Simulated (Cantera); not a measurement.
Feed: 1 mol CHF3, 0.0083 mol CH4, 0.83 mol H2, equilibrated at 0.0480 Torr.

Method: chemical equilibrium by Gibbs-energy minimisation in Cantera with the NASA 1993 tables (ideal gas, pure condensed phases). Candidate condensed phases: C, C6H6, C7H8, C8H18; 95 gas species. The numbers say what is thermodynamically allowed, not how fast it happens. All values below are at 2825 K.

Base state: F 0.365, H 0.315, HF 0.209, C 0.0518, C3 0.0378, CF 0.0110, C2 0.00967, H2 0.000795 (mole fractions); condensed: gas only.

Question: What changes in the equilibrium state with this change: CHF3 replaced by CCl4?

Answer: 
```tsv
species	before	after
Cl	0	0.640
H	0.315	0.268
C	0.0518	0.0488
F	0.365	0
HF	0.209	0
CF	0.0110	0
C3	0.0378	0.0317
HCl	0	0.00200
CF2	4.94e-5	0
H2	0.000795	0.000578
C5	5.81e-5	4.32e-5
C2H	0.000221	0.000167
```
